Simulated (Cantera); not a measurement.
CCl4 + HCl (fluorocarbon and chlorocarbon gases)

Input: 1 mol CCl4, 0.028 mol HCl, at 2600 K.

Method: chemical equilibrium by Gibbs-energy minimisation in Cantera with the NASA 1993 tables (ideal gas, pure condensed phases). Candidate condensed phases: C, C6H6, C7H8, C8H18; 91 gas species. Equilibrium is a limit: real reactors are often held back by kinetics, nucleation or transport.

| P (Pa) | x Cl | x C3 | x Cl2 | x C | x C2 | x HCl | x H | x C2Cl2 | n C(graphite) |
|---|---|---|---|---|---|---|---|---|---|
| 1 | 0.891 | 0.0550 | 4.22e-7 | 0.0392 | 0.00822 | 5.30e-5 | 0.00614 | 2.04e-9 | 0 |
| 5.20 | 0.935 | 0.0426 | 2.41e-6 | 0.0120 | 0.00400 | 0.000292 | 0.00620 | 2.95e-8 | 0.358 |
| 27 | 0.982 | 0.00820 | 1.38e-5 | 0.00231 | 0.000770 | 0.00139 | 0.00542 | 1.69e-7 | 0.882 |
| 140 | 0.991 | 0.00158 | 7.31e-5 | 0.000446 | 0.000149 | 0.00395 | 0.00294 | 8.91e-7 | 0.978 |
| 720 | 0.992 | 0.000308 | 0.000377 | 8.66e-5 | 2.89e-5 | 0.00606 | 0.000876 | 4.60e-6 | 0.996 |
| 3700 | 0.991 | 5.99e-5 | 0.00193 | 1.69e-5 | 5.62e-6 | 0.00677 | 0.000191 | 2.36e-5 | 0.999 |
| 19000 | 0.983 | 1.17e-5 | 0.00976 | 3.28e-6 | 1.09e-6 | 0.00698 | 3.86e-5 | 0.000119 | 0.999 |
| 100000 | 0.945 | 2.21e-6 | 0.0474 | 6.24e-7 | 2.08e-7 | 0.00728 | 7.95e-6 | 0.000579 | 0.995 |
x: gas mole fraction; n: condensed amount in mol.

At 1.00 Pa nothing is condensed. From 5.20 Pa to 1.00 bar the condensed part is C(graphite). The main C-bearing gas is C3 at 1.00 Pa and C2Cl2 at 1.00 bar.
